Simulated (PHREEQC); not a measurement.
Part of a PHREEQC output (ion-association model, phreeqc.dat) (species under 1e-09 mol/kgw left out):

```
Initial solution 1.

-----------------------------Solution composition------------------------------

	Elements           Molality       Moles

	Cl                2.340e-03   2.340e-03
	Cu(2)             1.300e-02   1.300e-02
	Fe(3)             7.800e-04   7.800e-04
	N(5)              2.600e-02   2.600e-02
	S(6)              2.900e-04   2.900e-04

----------------------------Description of solution----------------------------

                                       pH  =   2.985      Charge balance
                                       pe  =   4.000
    Specific Conductance (µS/cm,  20°C)  = 2903
                        Density (g/cm³)  =   1.00034
                               Volume (L)  =   1.00227
                        Activity of water  =   0.999
                 Ionic strength (mol/kgw)  =   4.280e-02
                       Mass of water (kg)  =   1.000e+00
                 Total alkalinity (eq/kg)  =  -2.140e-03
                       Temperature (°C)  =  20.00
                  Electrical balance (eq)  =  -4.814e-17
 Percent error, 100*(Cat-|An|)/(Cat+|An|)  =  -0.00
                               Iterations  =  10
                                  Total H  = 1.110143e+02
                                  Total O  = 5.558601e+01

----------------------------Distribution of species----------------------------

                                               Log       Log       Log    mole V
   Species          Molality    Activity  Molality  Activity     Gamma  cm³/mol

   H+              1.202e-03   1.035e-03    -2.920    -2.985    -0.065      0.00
   H2O             5.551e+01   9.993e-01     1.744    -0.000     0.000     18.05
Cl            2.340e-03
   Cl-             2.304e-03   1.902e-03    -2.638    -2.721    -0.083     18.06
   CuCl+           3.131e-05   2.591e-05    -4.504    -4.587    -0.082      2.19
   FeCl+2          4.563e-06   2.222e-06    -5.341    -5.653    -0.313     (0)
   FeCl2+          2.655e-08   2.218e-08    -7.576    -7.654    -0.078     (0)
   CuCl2           2.480e-08   2.505e-08    -7.606    -7.601     0.004     24.79
Cu(2)         1.300e-02
   Cu+2            1.288e-02   6.491e-03    -1.890    -2.188    -0.297    -26.13
   CuSO4           9.243e-05   9.335e-05    -4.034    -4.030     0.004     12.42
   CuCl+           3.131e-05   2.591e-05    -4.504    -4.587    -0.082      2.19
   CuOH+           7.573e-08   6.265e-08    -7.121    -7.203    -0.082     (0)
   CuCl2           2.480e-08   2.505e-08    -7.606    -7.601     0.004     24.79
   Cu2(OH)2+2      2.170e-09   1.037e-09    -8.664    -8.984    -0.321     (0)
Fe(3)         7.800e-04
   FeOH+2          4.312e-04   2.099e-04    -3.365    -3.678    -0.313     (0)
   Fe+3            1.747e-04   4.544e-05    -3.758    -4.343    -0.585     (0)
   Fe(OH)2+        6.600e-05   5.533e-05    -4.180    -4.257    -0.077     (0)
   FeSO4+          3.889e-05   3.248e-05    -4.410    -4.488    -0.078     (0)
   Fe2(OH)2+4      2.809e-05   1.464e-06    -4.551    -5.835    -1.283     (0)
   FeCl+2          4.563e-06   2.222e-06    -5.341    -5.653    -0.313     (0)
   Fe3(OH)4+5      2.736e-06   2.705e-08    -5.563    -7.568    -2.005     (0)
   FeHSO4+2        1.896e-07   9.056e-08    -6.722    -7.043    -0.321     (0)
   Fe(SO4)2-       6.113e-08   5.083e-08    -7.214    -7.294    -0.080     (0)
   FeCl2+          2.655e-08   2.218e-08    -7.576    -7.654    -0.078     (0)
   Fe(OH)3         5.459e-09   5.513e-09    -8.263    -8.259     0.004     (0)
N(5)          2.600e-02
   NO3-            2.600e-02   2.128e-02    -1.585    -1.672    -0.087     29.14
S(6)          2.900e-04
   SO4-2           1.504e-04   7.296e-05    -3.823    -4.137    -0.314     14.43
   CuSO4           9.243e-05   9.335e-05    -4.034    -4.030     0.004     12.42
   FeSO4+          3.889e-05   3.248e-05    -4.410    -4.488    -0.078     (0)
   HSO4-           7.937e-06   6.599e-06    -5.100    -5.181    -0.080     40.06
   FeHSO4+2        1.896e-07   9.056e-08    -6.722    -7.043    -0.321     (0)
   Fe(SO4)2-       6.113e-08   5.083e-08    -7.214    -7.294    -0.080     (0)

------------------------------Saturation indices-------------------------------

  Phase               SI** log IAP   log K(293 K,   1 atm)

  Fe(OH)3(a)       -0.28      4.61    4.89  Fe(OH)3
  Goethite          5.43      4.61   -0.82  FeOOH
  H2(g)           -14.01    -17.10   -3.09  H2
  H2O(g)           -1.63     -0.00    1.63  H2O
  Hematite         12.85      9.22   -3.62  Fe2O3
  O2(g)           -56.97    -59.83   -2.85  O2

**For a gas, SI = log10(fugacity). Fugacity = pressure * phi / 1 atm.
  For ideal gases, phi = 1.
```

### Question
What share of the Cl does its main species hold, and what mean charge does dissolved Cl carry?

### Answer
Cl- holds 98 % of the Cl; over all its species the charge per Cl is -0.97.

No solid was allowed to form. The solution is supersaturated, for example in Hematite (slow to form), Goethite (slow to form), so a real one may precipitate; this is no full list. Rows of some solids may be left out of the saturation table. The pe isn't typed and stays at its default of 4, so the indices of metals, sulfur and redox gases mean little. The printed conductance leaves out ions that have no diffusion coefficient in the database.
